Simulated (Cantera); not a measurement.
Feed: 1 mol SiC, 0.47 mol N₂O, a varied amount of N₂, 0.31 mol O₂, at 11.0 mbar.

Equilibrium computed with Cantera from the NASA thermochemical tables; the gas is ideal and each condensed phase is pure. Candidate condensed phases: C, Si, SiC, SiO₂, Si₂N₂O, Si₃N₄; 34 gas species. Mutual solubility and eutectic melting of coexisting phases are not modelled. Kinetics and transport are ignored.

Problem. What condenses at these points (T in K, n(N₂) in mol): (1698, 120); (1948, 16); (1773, 31); (1773, 230); (1898, 120)?

Solution. 
```
T (K)  n(N₂) in mol  condensed phases  Si condensed (%)
-----  ------------  ----------------  ----------------
1698            120      SiC + Si₂N₂O              55.2
1948             16               SiC              44.5
1773             31               SiC              45.4
1773            230               SiC              44.8
1898            120               SiC              42.3
```
